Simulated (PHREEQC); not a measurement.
PHREEQC input (ion-association model, phreeqc.dat):

```
SOLUTION 1
  temp 35
  units mol/kgw
  pH 7 charge
  S(-2) 0.0048
  Cl 0.32
  Fe(2) 0.16
END
```

Output:

```
Initial solution 1.

-----------------------------Solution composition------------------------------

	Elements           Molality       Moles

	Cl                3.200e-01   3.200e-01
	Fe(2)             1.600e-01   1.600e-01
	S(-2)             4.800e-03   4.800e-03

----------------------------Description of solution----------------------------

                                       pH  =   3.535      Charge balance
                                       pe  =   4.000
    Specific Conductance (µS/cm,  35°C)  = 30837
                        Density (g/cm³)  =   1.01136
                               Volume (L)  =   1.00899
                        Activity of water  =   0.992
                 Ionic strength (mol/kgw)  =   4.520e-01
                       Mass of water (kg)  =   1.000e+00
                 Total alkalinity (eq/kg)  =  -6.854e-14
                       Temperature (°C)  =  35.00
                  Electrical balance (eq)  =   3.520e-14
 Percent error, 100*(Cat-|An|)/(Cat+|An|)  =   0.00
                               Iterations  =   8
                                  Total H  = 1.110220e+02
                                  Total O  = 5.550622e+01

----------------------------Distribution of species----------------------------

                                               Log       Log       Log    mole V
   Species          Molality    Activity  Molality  Activity     Gamma  cm³/mol

   H+              3.811e-04   2.915e-04    -3.419    -3.535    -0.116      0.00
   OH-             1.119e-10   7.117e-11    -9.951   -10.148    -0.196     -2.69
   H2O             5.551e+01   9.920e-01     1.744    -0.003     0.000     18.12
Cl            3.200e-01
   Cl-             3.061e-01   1.996e-01    -0.514    -0.700    -0.186     18.89
   FeCl+           1.392e-02   1.012e-02    -1.856    -1.995    -0.138     (0)
Fe(2)         1.600e-01
   Fe+2            1.459e-01   3.674e-02    -0.836    -1.435    -0.599    -20.34
   FeCl+           1.392e-02   1.012e-02    -1.856    -1.995    -0.138     (0)
   Fe(HS)2         1.884e-04   2.091e-04    -3.725    -3.680     0.045     (0)
   FeOH+           1.193e-07   8.149e-08    -6.923    -7.089    -0.165     (0)
   Fe(HS)3-        7.909e-08   5.752e-08    -7.102    -7.240    -0.138     (0)
   Fe(OH)2         4.935e-15   5.476e-15   -14.307   -14.262     0.045     (0)
   Fe(OH)3-        1.115e-21   7.614e-22   -20.953   -21.118    -0.165     (0)
H(0)          9.845e-19
   H2              4.922e-19   5.462e-19   -18.308   -18.263     0.045     28.60
O(0)          0.000e+00
   O2              0.000e+00   0.000e+00   -52.784   -52.739     0.045     31.10
S(-2)         4.800e-03
   H2S             4.419e-03   4.904e-03    -2.355    -2.309     0.045     37.20
   Fe(HS)2         1.884e-04   2.091e-04    -3.725    -3.680     0.045     (0)
   HS-             3.972e-06   2.527e-06    -5.401    -5.597    -0.196     21.61
   Fe(HS)3-        7.909e-08   5.752e-08    -7.102    -7.240    -0.138     (0)
   S-2             9.323e-15   2.031e-15   -14.030   -14.692    -0.662     (0)

------------------------------Saturation indices-------------------------------

  Phase               SI** log IAP   log K(308 K,   1 atm)

  FeS(ppt)          0.42     -3.50   -3.92  FeS
  H2(g)           -15.14    -18.26   -3.12  H2
  H2O(g)           -1.26     -0.00    1.26  H2O
  H2S(g)           -1.16     -9.13   -7.97  H2S
  Mackinawite       1.15     -3.50   -4.65  FeS
  O2(g)           -49.78    -52.74   -2.96  O2
  Pyrite           20.65      2.44  -18.21  FeS2
  Sulfur            8.11     12.76    4.66  S

**For a gas, SI = log10(fugacity). Fugacity = pressure * phi / 1 atm.
  For ideal gases, phi = 1.
```

No solid was allowed to form. Complexes and solids missing from the database can't appear. Rows of some solids may be left out of the saturation table. The pe isn't typed and stays at its default of 4, so the indices of metals, sulfur and redox gases mean little. The printed conductance leaves out ions that have no diffusion coefficient in the database. Solids whose constants lack an enthalpy keep their 25 °C log K in the table.
